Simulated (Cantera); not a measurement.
Feed: 1 mol acetone, 13 mol H₂, at 100000 Pa.

Equilibrium computed with Cantera from the NASA thermochemical tables; the gas is ideal and each condensed phase is pure. Candidate condensed phases: C, C₆H₆, C₇H₈, C₈H₁₈, H₂O; 110 gas species. The feed counts by its element totals alone. The numbers say what is thermodynamically allowed, not how fast it happens. All values below are at 1600 K.

Base state: H₂ 0.940, CO 0.0589, CH₄ 0.00144, H 5.27e-5, H₂O 4.83e-5, C₂H₂ (acetylene) 2.58e-5 (mole fractions); condensed: C(graphite).

### Question
What changes in the equilibrium state with this change: pressure from 100000 Pa to 22.0 Pa?

### Answer
```tsv
species	before	after
H₂	0.940	0.938
CO	0.0589	0.0587
H	5.27e-5	0.00355
CH₄	0.00144	3.16e-7
H₂O	4.83e-5	1.06e-8
C₂H₂ (acetylene)	2.58e-5	2.58e-5
C(graphite), mol	1.98	2.00
```
